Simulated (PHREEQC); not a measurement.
PHREEQC input (ion-association model, wateq4f.dat):

```
SOLUTION 1
  temp 25
  units mol/kgw
  pH 7 charge
  S(6) 0.0022
  Zn 0.004
  Cl 0.00373
  F 0.12
  Na 0.12013
END
```

Output (species under 1e-12 mol/kgw left out):

```
Initial solution 1.

-----------------------------Solution composition------------------------------

	Elements           Molality       Moles

	Cl                3.730e-03   3.730e-03
	F                 1.200e-01   1.200e-01
	Na                1.201e-01   1.201e-01
	S(6)              2.200e-03   2.200e-03
	Zn                4.000e-03   4.000e-03

----------------------------Description of solution----------------------------

                                       pH  =   7.024      Charge balance
                                       pe  =   4.000
                        Activity of water  =   0.996
                 Ionic strength (mol/kgw)  =   1.260e-01
                       Mass of water (kg)  =   1.000e+00
                 Total alkalinity (eq/kg)  =   1.456e-15
                       Temperature (°C)  =  25.00
                  Electrical balance (eq)  =  -3.876e-12
 Percent error, 100*(Cat-|An|)/(Cat+|An|)  =  -0.00
                               Iterations  =   4
                                  Total H  = 1.110125e+02
                                  Total O  = 5.551503e+01

----------------------------Distribution of species----------------------------

                                               Log       Log       Log    mole V
   Species          Molality    Activity  Molality  Activity     Gamma  cm³/mol

   OH-             1.417e-07   1.054e-07    -6.849    -6.977    -0.129     (0)
   H+              1.159e-07   9.459e-08    -6.936    -7.024    -0.088      0.00
   H2O             5.551e+01   9.959e-01     1.744    -0.002     0.000     18.07
Cl            3.730e-03
   Cl-             3.720e-03   2.779e-03    -2.429    -2.556    -0.127     (0)
   ZnCl+           9.045e-06   6.807e-06    -5.044    -5.167    -0.123     (0)
   ZnOHCl          8.564e-07   8.816e-07    -6.067    -6.055     0.013     (0)
   ZnCl2           1.924e-08   1.981e-08    -7.716    -7.703     0.013     (0)
   ZnCl3-          8.206e-11   6.175e-11   -10.086   -10.209    -0.123     (0)
F             1.200e-01
   F-              1.143e-01   8.503e-02    -0.942    -1.070    -0.129     (0)
   NaF             4.225e-03   4.349e-03    -2.374    -2.362     0.013     (0)
   ZnF+            1.422e-03   1.093e-03    -2.847    -2.961    -0.114     (0)
   HF              1.172e-05   1.206e-05    -4.931    -4.919     0.013     (0)
   HF2-            5.292e-06   3.936e-06    -5.276    -5.405    -0.129     (0)
   H2F2            3.684e-10   3.792e-10    -9.434    -9.421     0.013     (0)
Na            1.201e-01
   Na+             1.156e-01   8.888e-02    -0.937    -1.051    -0.114     (0)
   NaF             4.225e-03   4.349e-03    -2.374    -2.362     0.013     (0)
   NaSO4-          3.431e-04   2.656e-04    -3.465    -3.576    -0.111     (0)
S(6)          2.200e-03
   SO4-2           1.730e-03   5.963e-04    -2.762    -3.225    -0.463     (0)
   NaSO4-          3.431e-04   2.656e-04    -3.465    -3.576    -0.111     (0)
   ZnSO4           1.236e-04   1.272e-04    -3.908    -3.895     0.013     (0)
   Zn(SO4)2-2      1.768e-06   6.166e-07    -5.753    -6.210    -0.457     (0)
   HSO4-           7.209e-09   5.484e-09    -8.142    -8.261    -0.119     (0)
Zn            4.000e-03
   Zn+2            2.428e-03   9.101e-04    -2.615    -3.041    -0.426     (0)
   ZnF+            1.422e-03   1.093e-03    -2.847    -2.961    -0.114     (0)
   ZnSO4           1.236e-04   1.272e-04    -3.908    -3.895     0.013     (0)
   ZnOH+           1.367e-05   1.051e-05    -4.864    -4.979    -0.114     (0)
   ZnCl+           9.045e-06   6.807e-06    -5.044    -5.167    -0.123     (0)
   Zn(SO4)2-2      1.768e-06   6.166e-07    -5.753    -6.210    -0.457     (0)
   Zn(OH)2         1.233e-06   1.270e-06    -5.909    -5.896     0.013     (0)
   ZnOHCl          8.564e-07   8.816e-07    -6.067    -6.055     0.013     (0)
   ZnCl2           1.924e-08   1.981e-08    -7.716    -7.703     0.013     (0)
   ZnCl3-          8.206e-11   6.175e-11   -10.086   -10.209    -0.123     (0)
   Zn(OH)3-        5.500e-11   4.227e-11   -10.260   -10.374    -0.114     (0)

------------------------------Saturation indices-------------------------------

  Phase               SI** log IAP   log K(298 K,   1 atm)

  Bianchite        -4.51     -6.28   -1.76  ZnSO4:6H2O
  Goslarite        -4.32     -6.28   -1.96  ZnSO4:7H2O
  H2(g)           -22.05    -25.20   -3.15  H2
  H2O(g)           -1.51     -0.00    1.51  H2O
  Halite           -5.19     -3.61    1.58  NaCl
  Mirabilite       -4.23     -5.34   -1.11  Na2SO4:10H2O
  O2(g)           -39.09    -41.99   -2.89  O2
  Thenardite       -5.15     -5.33   -0.18  Na2SO4
  Zincite(c)       -0.13     11.01   11.14  ZnO
  Zincosite        -9.28     -6.27    3.01  ZnSO4
  Zn(OH)2-a        -1.45     11.00   12.45  Zn(OH)2
  Zn(OH)2-b        -0.75     11.00   11.75  Zn(OH)2
  Zn(OH)2-c        -1.20     11.00   12.20  Zn(OH)2
  Zn(OH)2-e        -0.50     11.00   11.50  Zn(OH)2
  Zn(OH)2-g        -0.71     11.00   11.71  Zn(OH)2
  Zn2(OH)2SO4      -2.76      4.74    7.50  Zn2(OH)2SO4
  Zn2(OH)3Cl       -2.77     12.43   15.20  Zn2(OH)3Cl
  Zn3O(SO4)2      -20.55     -1.53   19.02  ZnO:2ZnSO4
  Zn4(OH)6SO4      -1.65     26.75   28.40  Zn4(OH)6SO4
  Zn5(OH)8Cl2      -2.64     35.86   38.50  Zn5(OH)8Cl2
  ZnCl2           -15.18     -8.15    7.03  ZnCl2
  ZnF2             -3.66     -5.18   -1.52  ZnF2
  ZnMetal         -36.80    -11.04   25.76  Zn
  ZnO(a)           -0.30     11.01   11.31  ZnO
  ZnSO4:H2O        -5.70     -6.27   -0.57  ZnSO4:H2O

**For a gas, SI = log10(fugacity). Fugacity = pressure * phi / 1 atm.
  For ideal gases, phi = 1.
```

Precipitation was switched off in this run. Rows of some solids may be left out of the saturation table. The pe isn't typed and stays at its default of 4, so the indices of metals, sulfur and redox gases mean little.
